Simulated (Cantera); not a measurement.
Cantera run:

```python
import numpy as np
import cantera as ct

gas_names = """
    NO N H2O2 H2O N2O N2
""".split()
cond_names = """
    Fe(OH)3(s) Fe2O3(s) Fe(a) Fe(c) Fe(d) Fe(L) Fe(OH)2(s) Fe3O4(s)
""".split()


# ... load() reads the species with a 1 bar reference pressure and builds the phases ...
species = {s.name: s for s in load("nasa_gas.yaml", gas_names) + load("nasa_condensed.yaml", cond_names)}
# Each term lists the table entries of one substance; the one whose range holds T is used.
reactions = {
    '3 NO(g) + 2 Fe(OH)3 = 3 N(g) + 3 H2O2(g) + Fe2O3':
        [(-3, ['NO']), (-2, ['Fe(OH)3(s)']), (3, ['N']), (3, ['H2O2']), (1, ['Fe2O3(s)'])],
    'H2O(g) + N2O(g) + Fe = Fe(OH)2 + N2(g)':
        [(-1, ['H2O']), (-1, ['N2O']), (-1, ['Fe(a)', 'Fe(c)', 'Fe(d)', 'Fe(L)']), (1, ['Fe(OH)2(s)']), (1, ['N2'])],
    '3 Fe3O4 + 12 H2O(g) = 8 Fe(OH)3 + Fe':
        [(-3, ['Fe3O4(s)']), (-12, ['H2O']), (8, ['Fe(OH)3(s)']), (1, ['Fe(a)', 'Fe(c)', 'Fe(d)', 'Fe(L)'])],
}


def pick(names, T):
    return next(species[n] for n in names if species[n].thermo.min_temp <= T <= species[n].thermo.max_temp)


results = []
for label, terms in reactions.items():
    print(label)
    print("     T/K   dH/kJ  dS/(J/K)   dG/kJ   log10 K")
    for T in [300, 1100, 1150, 1200, 1250, 1300, 1350, 1400, 1450, 1500]:
        used = [(nu, pick(names, T)) for nu, names in terms]
        dH = sum(nu * s.thermo.h(T) for nu, s in used) / 1e6
        dS = sum(nu * s.thermo.s(T) for nu, s in used) / 1e3
        dG = dH - T * dS / 1e3
        logK = -dG * 1e6 / (ct.gas_constant * T * np.log(10))
        results.append((label, T, dH, dS, dG, logK, [s.name for _, s in used]))
        print(f"{T:8g} {dH:8.1f} {dS:8.1f} {dG:8.1f} {logK:8.2f}")
```

Output:

```
3 NO(g) + 2 Fe(OH)3 = 3 N(g) + 3 H2O2(g) + Fe2O3
     T/K   dH/kJ  dS/(J/K)   dG/kJ   log10 K
     300   1575.2    409.4   1452.4  -252.88
    1100   1565.1    396.7   1128.8   -53.60
    1150   1563.1    394.9   1109.0   -50.37
    1200   1560.9    393.0   1089.3   -47.41
    1250   1558.7    391.2   1069.7   -44.70
    1300   1556.4    389.4   1050.1   -42.19
    1350   1554.1    387.7   1030.7   -39.88
    1400   1551.8    386.0   1011.4   -37.73
    1450   1549.4    384.4    992.1   -35.74
    1500   1547.1    382.8    972.9   -33.88
H2O(g) + N2O(g) + Fe = Fe(OH)2 + N2(g)
     T/K   dH/kJ  dS/(J/K)   dG/kJ   log10 K
     300   -413.8   -156.5   -366.8    63.87
    1100   -398.4   -128.1   -257.5    12.23
    1150   -397.5   -127.3   -251.1    11.40
    1200   -397.3   -127.1   -244.7    10.65
    1250   -396.1   -126.2   -238.4     9.96
    1300   -395.0   -125.3   -232.1     9.33
    1350   -393.9   -124.5   -225.8     8.74
    1400   -392.9   -123.8   -219.6     8.19
    1450   -392.0   -123.1   -213.5     7.69
    1500   -391.1   -122.5   -207.3     7.22
3 Fe3O4 + 12 H2O(g) = 8 Fe(OH)3 + Fe
     T/K   dH/kJ  dS/(J/K)   dG/kJ   log10 K
     300   -399.3  -1840.0    152.7   -26.58
    1100   -307.6  -1724.2   1589.1   -75.46
    1150   -293.8  -1712.0   1675.0   -76.08
    1200   -279.1  -1699.5   1760.2   -76.62
    1250   -265.4  -1688.3   1844.9   -77.09
    1300   -251.6  -1677.5   1929.1   -77.51
    1350   -237.8  -1667.1   2012.7   -77.87
    1400   -224.1  -1657.1   2095.8   -78.19
    1450   -210.4  -1647.4   2178.4   -78.47
    1500   -196.8  -1638.2   2260.5   -78.72
```

Cantera with NASA thermochemical tables; ideal gases at 1 bar, condensed phases pure. Condensed species are held in their standard states even where they would react or evaporate.
